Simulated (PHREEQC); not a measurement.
## Alkaline etch or developer

Consider water at 25 °C with 0.023 mol TMAH, 7.5e-05 mol NaAlO2 and 0.064 mol Na2CO3 per kg of water. Closed to the air; pH follows from the charge balance.

Model: ion-association model, phreeqc.dat, run in PHREEQC.

Q: Give the saturation index SI = log(IAP/K) of Gibbsite (Al(OH)3), Al(OH)3(a) (Al(OH)3), before anything precipitates. Which could form?

A: Gibbsite -1.92; Al(OH)3(a) -4.61. All of them are undersaturated. (pH 12.22.)

(CH3)4N+ isn't in the database: it is added as a free cation with an ion size of 4 Å.

A positive SI says that a solid can form, not how fast.
